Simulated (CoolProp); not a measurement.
A simple Rankine cycle with R1234yf: condensing at 291.15 K, boiler at 2.73 MPa, turbine inlet 372.1 K, turbine efficiency 0.8, pump efficiency 0.6, no recuperator. Each further row changes one setting.

Computed with CoolProp (reference Helmholtz-energy equation of state, Lemmon 2022).

```csv
case,thermal efficiency (%),net work (kJ/kg),heat in (kJ/kg),turbine exit temperature (K),volume ratio over the turbine
as stated,10.7,21.4,199,318.2,5.82
turbine inlet 392.1 K,10.9,24.8,228,342.7,5.38
condensing temperature 283.15 K,12.0,25.2,210,312.2,7.43
boiler pressure 1.91 MPa,9.0,19.4,215,335.6,3.63
turbine efficiency 0.7,9.2,18.3,199,321.2,5.90
```
